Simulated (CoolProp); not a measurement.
A single-stage vapour-compression cycle with diethyl ether: evaporating at 310.15 K (dew point), condensing at 336.15 K (bubble point), superheat 5 K, subcooling 2 K, compressor efficiency 0.65, no pressure losses. Each further row changes one setting.

Computed with CoolProp (reference Helmholtz-energy equation of state, Thol 2014).

```json
[
 {"case": "as stated", "cooling COP": "7.08", "pressure ratio": "2.28", "discharge temperature (K)": "343.1", "refrigerating effect (kJ/kg)": "307", "volumetric capacity (kJ/m³)": "1010"},
 {"case": "evaporating temperature 315.15 K", "cooling COP": "9.09", "pressure ratio": "1.92", "discharge temperature (K)": "…", "refrigerating effect (kJ/kg)": "314", "volumetric capacity (kJ/m³)": "1210"},
 {"case": "condensing temperature 331.15 K", "cooling COP": "8.97", "pressure ratio": "…", "discharge temperature (K)": "338.0", "refrigerating effect (kJ/kg)": "319", "volumetric capacity (kJ/m³)": "1050"},
 {"case": "subcooling 7 K", "cooling COP": "7.36", "pressure ratio": "2.28", "discharge temperature (K)": "343.1", "refrigerating effect (kJ/kg)": "319", "volumetric capacity (kJ/m³)": "1050"},
 {"case": "superheat 15 K", "cooling COP": "…", "pressure ratio": "2.28", "discharge temperature (K)": "353.3", "refrigerating effect (kJ/kg)": "…", "volumetric capacity (kJ/m³)": "1030"},
 {"case": "compressor efficiency 0.55", "cooling COP": "5.99", "pressure ratio": "2.28", "discharge temperature (K)": "347.2", "refrigerating effect (kJ/kg)": "307", "volumetric capacity (kJ/m³)": "1010"}
]
```

Complete the blanks.


- evaporating temperature 315.15 K, discharge temperature (K): 342.5
- condensing temperature 331.15 K, pressure ratio: 1.97
- superheat 15 K, cooling COP: 7.20
- superheat 15 K, refrigerating effect (kJ/kg): 324
